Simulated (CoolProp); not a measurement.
A simple Rankine cycle with isopentane: condensing at 333.15 K, boiler at 1.11 MPa, turbine inlet 499 K, turbine efficiency 0.6, pump efficiency 0.7, no recuperator. Each further row changes one setting.

Model: reference Helmholtz-energy equation of state, Lemmon 2006, in CoolProp. It is a short technical equation, of lower accuracy than the large ones.

| case | thermal efficiency (%) | net work (kJ/kg) | heat in (kJ/kg) | turbine exit temperature (K) | volume ratio over the turbine |
|---|---|---|---|---|---|
| as stated | 6.3 | 42.1 | 670 | 475.9 | 4.16 |
| condensing temperature 325.15 K | 7.1 | 49.0 | 690 | 472.7 | 5.20 |
| boiler pressure 0.777 MPa | 4.8 | 32.4 | 677 | 482.5 | 2.86 |
| turbine efficiency 0.5 | 5.2 | 34.7 | 670 | 478.9 | 4.19 |
